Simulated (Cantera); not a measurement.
Input (Python, Cantera) and output of one run.

```python
import numpy as np
import cantera as ct

gas_names = [...]  # 139 gases of nasa_gas.yaml made of C, Cu, H, N, O
cond_names = """
    C(gr) C6H6(L) C7H8(L) C8H18(L),n-octa Cu(cr) Cu(L) CuO(s) CuO2H2(s) Cu2O(s) Cu2O(L) H2O(s) H2O(L)
""".split()


# ... load() reads the species with a 1 bar reference pressure and builds the phases ...
atoms = {
    'Cu': {'Cu': 1},
    'NH3': {'N': 1, 'H': 3},
    'CO': {'C': 1, 'O': 1},
}
top_T = {'C(gr)': 4500, 'CuO(s)': 1390}  # K; cautious upper limits of use, not melting points


# ... equilibrate(T, P, feed) seeds the gas with the atoms and calls Mixture.equilibrate('TP', solver="vcs", rtol=1e-11, max_steps=5000) ...
results = []
feed = {'Cu': 1, 'NH3': 0.13, 'CO': 1.4}  # mol
T = 1700  # K
P = 1000  # Pa
mix = equilibrate(T, P, feed)
results.append((T, P, feed, dict(zip(mix.species_names, mix.species_moles))))
x = sorted(zip(gas.X, gas.species_names), reverse=True)
print(f"T = {T:g} K  P = {P:g} Pa  gas = {mix.phase_moles(0):.4g} mol")
print("   x: " + "  ".join(f"{s} {v:.3e}" for v, s in x if v > 1e-05))
print("   condensed (mol): " + ("  ".join(f"{mix.phase(i).name} {mix.phase_moles(i):.4g}"
      for i in range(1, mix.n_phases) if mix.phase_moles(i) > 1e-12) or "none"))
```

Result:

```
T = 1700 K  P = 1000 Pa  gas = 1.687 mol
   x: CO 8.297e-01  H2 1.153e-01  N2 3.852e-02  Cu 1.588e-02  H 5.003e-04  Cu2 1.921e-05  HCN 1.838e-05  CO2 1.291e-05
   condensed (mol): Cu(L) 0.9731
```

These are equilibrium values from Cantera (NASA tables, ideal gas, pure condensed phases), not measurements of a reactor.
